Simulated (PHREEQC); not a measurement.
Predominance of Fe at 25 °C: total Fe 2e-07 mol/kgw, C(4) 0.008, in an inert sodium salt; pH is set by adding NaOH or an inert acid, and the ionic strength runs from 0.12 to 0.28 mol/kgw over the map. No CO2 enters from the air. The second axis is pe, inside the stability field of water, with full redox equilibrium; C(-4) is shut off. The run lets Hematite, Siderite, Magnetite precipitate or redissolve, and no other solid.  Each point names the form that holds most of the Fe.

The numbers come from PHREEQC with the ion-association model, wateq4f.dat.

Problem. At pe = 9, how does the predominant form change with pH (grid from 1 to 11, step 1)?

Solution. Fe+2 at pH 1 to 3; Hematite (solid) at pH 4 to 11.

Problem. At pe = -6, how does the predominant form change with pH (grid from 7 to 13, step 1)?

Solution. Fe+2 at pH 7 to 8; Magnetite (solid) at pH 9; Hematite (solid) at pH 10 to 13.

Phases and species missing from the database can't appear, and slow reactions may keep a real system off this map.  Solid Fe(OH)2 and iron metal are not in the database.
